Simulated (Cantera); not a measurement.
Cantera run:

```python
import numpy as np
import cantera as ct

gas_names = [...]  # 136 gases of nasa_gas.yaml made of C, H, N, O
cond_names = """
    C(gr) C6H6(L) C7H8(L) C8H18(L),n-octa H2O(s) H2O(L)
""".split()


# ... load() reads the species with a 1 bar reference pressure and builds the phases ...
atoms = {
    'C2H2': {'C': 2, 'H': 2},
    'O2': {'O': 2},
    'N2': {'N': 2},
}
top_T = {'C(gr)': 4500}  # K; cautious upper limits of use, not melting points


# ... equilibrate(T, P, feed) seeds the gas with the atoms and calls Mixture.equilibrate('TP', solver="vcs", rtol=1e-11, max_steps=5000) ...
results = []
T = 1723  # K
P = 133.322  # Pa
for m in [2.8, 3.6, 4.6, 5.9, 7.5, 9.5, 12, 16, 20, 25]:
    feed = {'C2H2': 1, 'O2': 0.07, 'N2': m}  # mol
    mix = equilibrate(T, P, feed)
    results.append((T, P, feed, dict(zip(mix.species_names, mix.species_moles))))

top = {s: max(r[3][s] / sum(r[3][g] for g in gas_names) for r in results) for s in gas_names}
cols = sorted((s for s in top if top[s] > 0.001), key=lambda s: -top[s])[:9]
seen = [c for c in cond_names if any(r[3].get(c, 0) > 1e-12 for r in results)]
print("log10 of partial pressures in bar; condensed amounts in mol")
print(f"{'n(N2)':>10s}" + "".join(f"{s[:9]:>10s}" for s in cols + seen))
for T, P, feed, n in results:
    ng = sum(n[g] for g in gas_names)
    print(f"{feed['N2']:10.4g}" + "".join(f"{np.log10(max(n[s] / ng * P / 1e5, 1e-99)):10.3f}" for s in cols)
          + "".join(f"{n.get(c, 0):10.4g}" for c in seen))
```

Output:

```
log10 of partial pressures in bar; condensed amounts in mol
     n(N2)        N2        H2        CO         H       HCN     C(gr)
       2.8    -3.025    -3.475    -4.325    -5.477    -5.632     1.853
       3.6    -2.996    -3.556    -4.405    -5.517    -5.658     1.852
       4.6    -2.972    -3.639    -4.488    -5.559    -5.688     1.851
       5.9    -2.953    -3.728    -4.577    -5.603    -5.723     1.849
       7.5    -2.937    -3.818    -4.666    -5.648    -5.760     1.848
       9.5    -2.925    -3.909    -4.756    -5.693    -5.799     1.847
        12    -2.915    -4.001    -4.848    -5.740    -5.840     1.845
        16    -2.905    -4.118    -4.963    -5.798    -5.894     1.843
        20    -2.900    -4.210    -5.054    -5.844    -5.937     1.841
        25    -2.895    -4.303    -5.146    -5.890    -5.981     1.839
```

These are equilibrium values from Cantera (NASA tables, ideal gas, pure condensed phases), not measurements of a reactor.
